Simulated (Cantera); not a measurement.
Cantera with NASA thermochemical tables; ideal gases at 1 bar, condensed phases pure. Values are per mole of reaction as written; species without (g) are pure solids or liquids, kept so even where they would boil at 1 bar.

2 BN + O(g) = 2 B + N₂O(g), with ΔH° = 334.3 kJ and ΔS° = 41.0 J/K at 300 K.

Q: How far is the shortcut ΔG° ≈ ΔH°(300 K) − T·ΔS°(300 K) from the full temperature-dependent value at 648, 673, 698, 723, 748, 773, 798, 823 K?

A: 
| T (K) | shortcut (kJ) | full (kJ) | difference (kJ) | difference in log10 K |
|---|---|---|---|---|
| 648 | 307.7 | 307.7 | 0.0 | 0.00 |
| 673 | 306.6 | 306.7 | 0.0 | 0.00 |
| 698 | 305.6 | 305.7 | 0.0 | 0.00 |
| 723 | 304.6 | 304.6 | -0.1 | 0.00 |
| 748 | 303.6 | 303.6 | -0.1 | 0.00 |
| 773 | 302.5 | 302.6 | -0.1 | 0.01 |
| 798 | 301.5 | 301.6 | -0.1 | 0.01 |
| 823 | 300.5 | 300.6 | -0.1 | 0.01 |
The shortcut ignores the heat-capacity change of the reaction.
